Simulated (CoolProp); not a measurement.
A single-stage vapour-compression cycle with the fluid: evaporating at 285.15 K (dew point), condensing at 328.15 K (bubble point), superheat 8 K, subcooling 5 K, compressor efficiency 0.9, no pressure losses. The same conditions are run with several fluids, on thermodynamics alone (safety and materials aside).

Model: reference Helmholtz-energy equation of state of each fluid (R1224YDZ: Akasaka 2023; carbonyl sulfide: Lemmon 2006; n-pentane: Thol 2019; R1234ze(Z): Akasaka 2019; acetone: Lemmon 2006; R236EA: Rui 2013), in CoolProp.

```tsv
fluid	cooling COP	pressure ratio	discharge temperature (K)	refrigerating effect (kJ/kg)	volumetric capacity (kJ/m³)
R1224YDZ	5.14	4.21	332.6	133	764
carbonyl sulfide	4.85	2.76	369.9	212	5420
n-pentane	5.24	4.51	330.0	300	373
R1234ze(Z)	5.21	4.07	339.6	171	931
acetone	5.42	5.74	360.2	476	196
R236EA	4.99	4.11	328.5	121	1010
```
